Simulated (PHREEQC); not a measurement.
PHREEQC input (ion-association model, phreeqc.dat):

```
SOLUTION 1
  temp 25
  units mmol/kgw
  pH 7 charge
  F 34.1
  Si 4.8
  P 41
  N(5) 0.18
  C(4) 1 CO2(g) -2
END
```

Output (species under 1e-08 mol/kgw left out):

```
Initial solution 1.

-----------------------------Solution composition------------------------------

	Elements           Molality       Moles

	C(4)              3.382e-04   3.382e-04  Equilibrium with CO2(g)
	F                 3.410e-02   3.410e-02
	N(5)              1.800e-04   1.800e-04
	P                 4.100e-02   4.100e-02
	Si                4.800e-03   4.800e-03

----------------------------Description of solution----------------------------

                                       pH  =   1.719      Charge balance
                                       pe  =   4.000
    Specific Conductance (µS/cm,  25°C)  = 7197
                        Density (g/cm³)  =   0.99981
                               Volume (L)  =   1.00504
                        Activity of water  =   0.999
                 Ionic strength (mol/kgw)  =   2.639e-02
                       Mass of water (kg)  =   1.000e+00
                 Total alkalinity (eq/kg)  =  -7.528e-02
                       Total CO2 (mol/kg)  =   3.382e-04
                       Temperature (°C)  =  25.00
                  Electrical balance (eq)  =   1.547e-13
 Percent error, 100*(Cat-|An|)/(Cat+|An|)  =   0.00
                               Iterations  =  22
                                  Total H  = 1.111517e+02
                                  Total O  = 5.567204e+01

----------------------------Distribution of species----------------------------

                                               Log       Log       Log    mole V
   Species          Molality    Activity  Molality  Activity     Gamma  cm³/mol

   H+              2.175e-02   1.912e-02    -1.663    -1.719    -0.056      0.00
   H2O             5.551e+01   9.987e-01     1.744    -0.001     0.000     18.07
C(4)          3.382e-04
   CO2             3.382e-04   3.403e-04    -3.471    -3.468     0.003     34.43
F             3.410e-02
   HF              5.948e-03   5.984e-03    -2.226    -2.223     0.003     12.50
   SiF6-2          4.649e-03   2.545e-03    -2.333    -2.594    -0.262     43.07
   F-              2.451e-04   2.087e-04    -3.611    -3.680    -0.070     -1.19
   HF2-            5.595e-06   4.792e-06    -5.252    -5.319    -0.067     22.18
N(5)          1.800e-04
   NO3-            1.800e-04   1.527e-04    -3.745    -3.816    -0.071     29.61
P             4.100e-02
   H3PO4           2.898e-02   2.916e-02    -1.538    -1.535     0.003     47.41
   H2PO4-          1.202e-02   1.036e-02    -1.920    -1.985    -0.064     33.36
   HPO4-2          6.147e-08   3.365e-08    -7.211    -7.473    -0.262      7.20
Si            4.800e-03
   SiF6-2          4.649e-03   2.545e-03    -2.333    -2.594    -0.262     43.07
   H4SiO4          1.506e-04   1.516e-04    -3.822    -3.819     0.003     52.08

------------------------------Saturation indices-------------------------------

  Phase               SI** log IAP   log K(298 K,   1 atm)

  Chalcedony       -0.27     -3.82   -3.55  SiO2
  CO2(g)           -2.00     -3.47   -1.47  CO2	 Pressure   0.0 atm, phi 1.000
  H2(g)           -11.49    -14.59   -3.10  H2
  H2O(g)           -1.50     -0.00    1.50  H2O
  O2(g)           -60.31    -63.21   -2.89  O2
  Quartz            0.16     -3.82   -3.98  SiO2
  SiO2(a)          -1.11     -3.82   -2.71  SiO2

**For a gas, SI = log10(fugacity). Fugacity = pressure * phi / 1 atm.
  For ideal gases, phi = 1.
```

No solid was allowed to form. Examples of supersaturated solids here: Quartz (slow to form). Others may be too. SiF6-2 is the database's only silicon fluoride. Rows of some solids may be left out of the saturation table. The pe isn't typed and stays at its default of 4, so the indices of metals, sulfur and redox gases mean little. The printed conductance leaves out ions that have no diffusion coefficient in the database.
